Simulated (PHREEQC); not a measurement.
**Phosphoric acid bath: an equilibrium model**

Consider water at 25 °C with 0.26 mol KH2PO4 and 0.0015 mol NiSO4 per kg of water. Closed to the air; pH follows from the charge balance.

Computed with PHREEQC (ion-association model, wateq4f.dat).

Problem. Give the saturation index SI = log(IAP/K) of Ni3(PO4)2 (Ni3(PO4)2), Ni(OH)2 (Ni(OH)2), before anything precipitates. Which could form?

Solution. Ni3(PO4)2 -1.85; Ni(OH)2 -5.42. All of them are undersaturated. (pH 4.37.)

H3PO4, which wateq4f.dat lacks, is added to it with the constant of phreeqc.dat. The database has no phosphate complexes of Ni.
